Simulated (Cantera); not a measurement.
An adiabatic, constant-pressure homogeneous reactor starts with C2H4 : O2 : N2 = 1 : 3.45 : 30.3 (molar parts), equivalence ratio 0.87, at 1175 K and 1.00 bar.

Computed with Cantera and GRI-Mech 3.0 (53 species, 325 reactions). GRI-Mech 3.0 was tuned for natural gas; its chemistry of ethylene as a main component is partial and can be far from experiment.

**Question.** Predict: time of steepest temperature rise; temperature at 10.0 s; equilibrium temperature; x(O2) at 10.0 s; x(H) at 10.0 s; x(NO) at 10.0 s; x(CO2) at 10.0 s.

**Answer.** 
```json
{
  "time_of_steepest_temperature_rise": "0.938 ms",
  "temperature at 10.0 s": "2160 K",
  "equilibrium_temperature": "2160 K",
  "x(O2) at 10.0 s": "0.0123 (gas-phase equilibrium 0.0123)",
  "x(H) at 10.0 s": "9.53e-5 (gas-phase equilibrium 9.53e-5)",
  "x(NO) at 10.0 s": "0.00294 (gas-phase equilibrium 0.00294)",
  "x(CO2) at 10.0 s": "0.0552 (gas-phase equilibrium 0.0552)"
}
```
